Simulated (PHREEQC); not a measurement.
Part of a PHREEQC output (ion-association model, phreeqc.dat) (species under 1e-09 mol/kgw left out):

```
Initial solution 1.

-----------------------------Solution composition------------------------------

	Elements           Molality       Moles

	F                 4.729e-01   4.729e-01
	N(-3)             2.003e-01   2.003e-01
	Si                1.500e-04   1.500e-04

----------------------------Description of solution----------------------------

                                       pH  =   2.807      Charge balance
                                       pe  =   4.000
    Specific Conductance (µS/cm,  25°C)  = 17373
                        Density (g/cm³)  =   1.00212
                               Volume (L)  =   1.01073
                        Activity of water  =   0.990
                 Ionic strength (mol/kgw)  =   2.024e-01
                       Mass of water (kg)  =   1.000e+00
                 Total alkalinity (eq/kg)  =  -2.726e-01
                       Temperature (°C)  =  25.00
                  Electrical balance (eq)  =   5.969e-17
 Percent error, 100*(Cat-|An|)/(Cat+|An|)  =   0.00
                               Iterations  =  15
                                  Total H  = 1.120856e+02
                                  Total O  = 5.550622e+01

----------------------------Distribution of species----------------------------

                                               Log       Log       Log    mole V
   Species          Molality    Activity  Molality  Activity     Gamma  cm³/mol

   H+              1.957e-03   1.560e-03    -2.708    -2.807    -0.098      0.00
   H2O             5.551e+01   9.900e-01     1.744    -0.004     0.000     18.07
F             4.729e-01
   HF              1.863e-01   1.952e-01    -0.730    -0.710     0.020     12.50
   F-              1.182e-01   8.344e-02    -0.927    -1.079    -0.151     -0.92
   HF2-            8.376e-02   6.248e-02    -1.077    -1.204    -0.127     22.46
   SiF6-2          1.500e-04   4.449e-05    -3.824    -4.352    -0.528     44.15
N(-3)         2.003e-01
   NH4+            2.003e-01   1.362e-01    -0.698    -0.866    -0.168     18.25
   NH3             4.749e-08   4.976e-08    -7.323    -7.303     0.020     24.42
Si            1.500e-04
   SiF6-2          1.500e-04   4.449e-05    -3.824    -4.352    -0.528     44.15

------------------------------Saturation indices-------------------------------

  Phase               SI** log IAP   log K(298 K,   1 atm)

  Chalcedony      -13.29    -16.84   -3.55  SiO2
  H2(g)           -13.66    -16.76   -3.10  H2
  H2O(g)           -1.51     -0.00    1.50  H2O
  NH3(g)           -9.10     -7.30    1.80  NH3
  O2(g)           -55.97    -58.86   -2.89  O2
  Quartz          -12.86    -16.84   -3.98  SiO2
  SiO2(a)         -14.13    -16.84   -2.71  SiO2

**For a gas, SI = log10(fugacity). Fugacity = pressure * phi / 1 atm.
  For ideal gases, phi = 1.
```

Question: What share of the F does its main species hold, and what mean charge does dissolved F carry?

Answer: HF holds 39 % of the F; over all its species the charge per F is -0.43.

Precipitation was switched off in this run. SiF6-2 is the database's only silicon fluoride. Rows of some solids may be left out of the saturation table. The pe isn't typed and stays at its default of 4, so the indices of metals, sulfur and redox gases mean little. The printed conductance leaves out ions that have no diffusion coefficient in the database.
